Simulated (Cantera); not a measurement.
Cantera run:

```python
import numpy as np
import cantera as ct

gas_names = """
    H HO2 H2 H2O H2O2 O OH O2 O3 Si SiH SiH2 SiH3 SiH4 SiO SiO2 Si2 Si3
""".split()
cond_names = """
    H2O(s) H2O(L) Si(cr) Si(L) SiO2(Lqz) SiO2(hqz) SiO2(L)
""".split()


def load(file, names, dense=False):
    # The tables refer to 1 bar. Condensed volumes are neglected.
    table = {s.name: s for s in ct.Species.list_from_file(file)}
    out = []
    for n in names:
        d = dict(table[n].input_data)
        d["thermo"] = dict(d["thermo"], **{"reference-pressure": 1e5})
        if dense:
            d["equation-of-state"] = {"model": "constant-volume", "density": "1e6 g/cm^3"}
        out.append(ct.Species.from_dict(d))
    return out


gas = ct.Solution(thermo="ideal-gas", species=load("nasa_gas.yaml", gas_names))
cond = {s.name: ct.Solution(thermo="fixed-stoichiometry", species=[s], name=s.name)
        for s in load("nasa_condensed.yaml", cond_names, dense=True)}
atoms = {
    'SiO2': {'Si': 1, 'O': 2},
    'H2': {'H': 2},
}
top_T = {}  # K; cautious upper limits of use, not melting points


def equilibrate(T, P, feed):
    n = {}
    for name, mol in feed.items():
        for a, k in atoms[name].items():
            n[a] = n.get(a, 0.0) + k * mol
    gas.TPX = T, P, n
    mass = sum(n.values()) * gas.mean_molecular_weight
    gas.equilibrate("TP")
    valid = [c for c in cond.values() if c.min_temp <= T <= top_T.get(c.name, c.max_temp)]
    mix = ct.Mixture([(gas, mass / gas.mean_molecular_weight)] + [(c, 0.0) for c in valid])
    mix.T, mix.P = T, P
    mix.equilibrate("TP", solver="vcs", rtol=1e-11, max_steps=5000)
    return mix


results = []
feed = {'SiO2': 1, 'H2': 1100}  # mol
for P in [10, 32, 100, 320, 1000, 3200, 10000, 32000, 100000, 320000, 1000000]:
    for T in [898, 973, 1048, 1123, 1198, 1273, 1348, 1423, 1498, 1573, 1648]:
        mix = equilibrate(T, P, feed)
        results.append((T, P, feed, dict(zip(mix.species_names, mix.species_moles))))

for T, P, feed, n in results:
    print(f"{T:7g} {P:10.4g}  " + (" + ".join(c for c in cond_names if n.get(c, 0) > 1e-12) or "gas only"))
```

Output:

```
    898         10  SiO2(hqz)
    973         10  SiO2(hqz)
   1048         10  SiO2(hqz)
   1123         10  SiO2(hqz)
   1198         10  SiO2(hqz)
   1273         10  SiO2(hqz)
   1348         10  SiO2(hqz)
   1423         10  gas only
   1498         10  gas only
   1573         10  gas only
   1648         10  gas only
    898         32  SiO2(hqz)
    973         32  SiO2(hqz)
   1048         32  SiO2(hqz)
   1123         32  SiO2(hqz)
   1198         32  SiO2(hqz)
   1273         32  SiO2(hqz)
   1348         32  SiO2(hqz)
   1423         32  SiO2(hqz)
   1498         32  gas only
   1573         32  gas only
   1648         32  gas only
    898        100  SiO2(hqz)
    973        100  SiO2(hqz)
   1048        100  SiO2(hqz)
   1123        100  SiO2(hqz)
   1198        100  SiO2(hqz)
   1273        100  SiO2(hqz)
   1348        100  SiO2(hqz)
   1423        100  SiO2(hqz)
   1498        100  gas only
   1573        100  gas only
   1648        100  gas only
    898        320  SiO2(hqz)
    973        320  SiO2(hqz)
   1048        320  SiO2(hqz)
   1123        320  SiO2(hqz)
   1198        320  SiO2(hqz)
   1273        320  SiO2(hqz)
   1348        320  SiO2(hqz)
   1423        320  SiO2(hqz)
   1498        320  SiO2(hqz)
   1573        320  gas only
   1648        320  gas only
    898       1000  SiO2(hqz)
    973       1000  SiO2(hqz)
   1048       1000  SiO2(hqz)
   1123       1000  SiO2(hqz)
   1198       1000  SiO2(hqz)
   1273       1000  SiO2(hqz)
   1348       1000  SiO2(hqz)
   1423       1000  SiO2(hqz)
   1498       1000  SiO2(hqz)
   1573       1000  gas only
   1648       1000  gas only
    898       3200  SiO2(hqz)
    973       3200  SiO2(hqz)
   1048       3200  SiO2(hqz)
   1123       3200  SiO2(hqz)
   1198       3200  SiO2(hqz)
   1273       3200  SiO2(hqz)
   1348       3200  SiO2(hqz)
   1423       3200  SiO2(hqz)
   1498       3200  SiO2(hqz)
   1573       3200  SiO2(hqz)
   1648       3200  gas only
    898      1e+04  SiO2(hqz)
    973      1e+04  SiO2(hqz)
   1048      1e+04  SiO2(hqz)
   1123      1e+04  SiO2(hqz)
   1198      1e+04  SiO2(hqz)
   1273      1e+04  SiO2(hqz)
   1348      1e+04  SiO2(hqz)
   1423      1e+04  SiO2(hqz)
   1498      1e+04  SiO2(hqz)
   1573      1e+04  SiO2(hqz)
   1648      1e+04  gas only
    898    3.2e+04  SiO2(hqz)
    973    3.2e+04  SiO2(hqz)
   1048    3.2e+04  SiO2(hqz)
   1123    3.2e+04  SiO2(hqz)
   1198    3.2e+04  SiO2(hqz)
   1273    3.2e+04  SiO2(hqz)
   1348    3.2e+04  SiO2(hqz)
   1423    3.2e+04  SiO2(hqz)
   1498    3.2e+04  SiO2(hqz)
   1573    3.2e+04  SiO2(hqz)
   1648    3.2e+04  SiO2(hqz)
    898      1e+05  SiO2(hqz)
    973      1e+05  SiO2(hqz)
   1048      1e+05  SiO2(hqz)
   1123      1e+05  SiO2(hqz)
   1198      1e+05  SiO2(hqz)
   1273      1e+05  SiO2(hqz)
   1348      1e+05  SiO2(hqz)
   1423      1e+05  SiO2(hqz)
   1498      1e+05  SiO2(hqz)
   1573      1e+05  SiO2(hqz)
   1648      1e+05  SiO2(hqz)
    898    3.2e+05  SiO2(hqz)
    973    3.2e+05  SiO2(hqz)
   1048    3.2e+05  SiO2(hqz)
   1123    3.2e+05  SiO2(hqz)
   1198    3.2e+05  SiO2(hqz)
   1273    3.2e+05  SiO2(hqz)
   1348    3.2e+05  SiO2(hqz)
   1423    3.2e+05  SiO2(hqz)
   1498    3.2e+05  SiO2(hqz)
   1573    3.2e+05  SiO2(hqz)
   1648    3.2e+05  SiO2(hqz)
    898      1e+06  SiO2(hqz)
    973      1e+06  SiO2(hqz)
   1048      1e+06  SiO2(hqz)
   1123      1e+06  SiO2(hqz)
   1198      1e+06  SiO2(hqz)
   1273      1e+06  SiO2(hqz)
   1348      1e+06  SiO2(hqz)
   1423      1e+06  SiO2(hqz)
   1498      1e+06  SiO2(hqz)
   1573      1e+06  SiO2(hqz)
   1648      1e+06  SiO2(hqz)
```

Equilibrium computed with Cantera from the NASA thermochemical tables; the gas is ideal and each condensed phase is pure. The tables hold silica as quartz up to 1696 K and as liquid above; real silica turns to tridymite and cristobalite and melts near 1996 K.
